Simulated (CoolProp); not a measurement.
CF3OCH3 (HFE-143m) along the isotherm 420 K: Z from the reference equation and from simpler models built on Tc = 377.9 K, pc = 36.45 bar, ω = 0.289; each cubic takes its own stable root.

Model: reference Helmholtz-energy equation of state, Akasaka 2012, in CoolProp.

```json
[
 {"p (bar)": "4.97", "phase": "gas", "reference": "0.9649"},
 {"p (bar)": "9.94", "phase": "gas", "reference": "0.9286"},
 {"p (bar)": "14.9", "phase": "gas", "reference": "0.8910"},
 {"p (bar)": "19.9", "phase": "gas", "reference": "0.8516"},
 {"p (bar)": "24.9", "phase": "gas", "reference": "0.8104"},
 {"p (bar)": "29.8", "phase": "gas", "reference": "0.7681"},
 {"p (bar)": "34.8", "phase": "gas", "reference": "0.7228"},
 {"p (bar)": "39.8", "phase": "supercritical", "reference": "0.6752"},
 {"p (bar)": "44.7", "phase": "supercritical", "reference": "0.6262"},
 {"p (bar)": "49.7", "phase": "supercritical", "reference": "0.5746"},
 {"p (bar)": "54.7", "phase": "supercritical", "reference": "0.5238"}
]
```

Task: How far does each simpler model (van der Waals, Redlich-Kwong) lie from the reference over these 11 states: mean and median of the absolute difference, and the worst?

Result: 
- van der Waals: mean 2.6 %, median 1.0 %, worst -10.3 % at 420 K and 54.7 bar
- Redlich-Kwong: mean 0.5 %, median 0.1 %, worst -1.9 % at 420 K and 54.7 bar
